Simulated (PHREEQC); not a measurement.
**Acid mine or pickling water: an equilibrium model**

Model water analysis in mg/L, 25 °C, pH 1.91, pe 8.9:

```tsv
constituent	mg/L
Na	71.5
K	5.03
Ca	117
Mg	25.9
Cl	126
S(6) as SO4	1560
Li	2.25
O(0) (dissolved oxygen)	0.043
Br	1.65
Ba	0.172
Mn(2)	1.4
Zn	10.5
```

Na is adjusted to close the charge balance.
Valence states are taken as typed.

All values are PHREEQC results (ion-association model, phreeqc.dat), not measurements.

Each row changes one thing in this solution. This is a speciation only: nothing precipitates in the calculation.

```tsv
case	ionic strength (mol/kgw)	SO4-2 (mol/kgw)	HSO4- (mol/kgw)	CaSO4 (mol/kgw)	Mg+2 (mol/kgw)	MgSO4 (mol/kgw)	SI of Gypsum (CaSO4:2H2O)	SI of Halite (NaCl)
as made	0.0388	0.00868	0.00615	0.000787	0.000705	0.000362	-0.77	-6.35
temperature from 25 to 60 °C at the same typed pH	0.0326	0.00557	0.00933	0.000666	0.000613	0.000454	-0.87	-6.65
Br from 1.65 to 0.825 mg/L	0.0388	0.00868	0.00615	0.000787	0.000705	0.000362	-0.77	-6.35
```

Species that the database lacks are ignored. Some of these states are supersaturated (in Barite, for instance). Constants without temperature data keep their 25 °C values here.
